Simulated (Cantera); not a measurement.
What does this Cantera script print?

```python
import numpy as np
import cantera as ct

gas_names = """
    O2 H2O CL
""".split()
cond_names = """
    CsCL(a) CsCL(b) CsCL(L) CsOH(a) CsOH(b) CsOH(c) CsOH(L)
""".split()


# ... load() reads the species with a 1 bar reference pressure and builds the phases ...
species = {s.name: s for s in load("nasa_gas.yaml", gas_names) + load("nasa_condensed.yaml", cond_names)}
# Each term lists the table entries of one substance; the one whose range holds T is used.
reactions = {
    '4 CsCl + O2(g) + 2 H2O(g) = 4 CsOH + 4 Cl(g)':
        [(-4, ['CsCL(a)', 'CsCL(b)', 'CsCL(L)']), (-1, ['O2']), (-2, ['H2O']), (4, ['CsOH(a)', 'CsOH(b)', 'CsOH(c)', 'CsOH(L)']), (4, ['CL'])],
}


def pick(names, T):
    return next(species[n] for n in names if species[n].thermo.min_temp <= T <= species[n].thermo.max_temp)


results = []
for label, terms in reactions.items():
    print(label)
    print("     T/K   dH/kJ  dS/(J/K)   dG/kJ   log10 K")
    for T in [573, 623, 673, 723, 773, 823, 873, 923, 973, 1023, 1073]:
        used = [(nu, pick(names, T)) for nu, names in terms]
        dH = sum(nu * s.thermo.h(T) for nu, s in used) / 1e6
        dS = sum(nu * s.thermo.s(T) for nu, s in used) / 1e3
        dG = dH - T * dS / 1e3
        logK = -dG * 1e6 / (ct.gas_constant * T * np.log(10))
        results.append((label, T, dH, dS, dG, logK, [s.name for _, s in used]))
        print(f"{T:8g} {dH:8.1f} {dS:8.1f} {dG:8.1f} {logK:8.2f}")
```

Result:

```
4 CsCl + O2(g) + 2 H2O(g) = 4 CsOH + 4 Cl(g)
     T/K   dH/kJ  dS/(J/K)   dG/kJ   log10 K
     573   1124.0    178.8   1021.5   -93.12
     623   1146.2    216.4   1011.3   -84.79
     673   1149.7    221.9   1000.4   -77.64
     723   1152.9    226.5    989.2   -71.46
     773   1140.7    210.0    978.3   -66.11
     823   1143.2    213.2    967.8   -61.42
     873   1145.6    216.0    957.0   -57.26
     923   1084.0    148.9    946.5   -53.56
     973   1083.5    148.4    939.1   -50.41
    1023   1082.9    147.8    931.7   -47.57
    1073   1082.2    147.2    924.3   -45.00
```

Cantera with NASA thermochemical tables; ideal gases at 1 bar, condensed phases pure. Condensed species are held in their standard states even where they would react or evaporate.
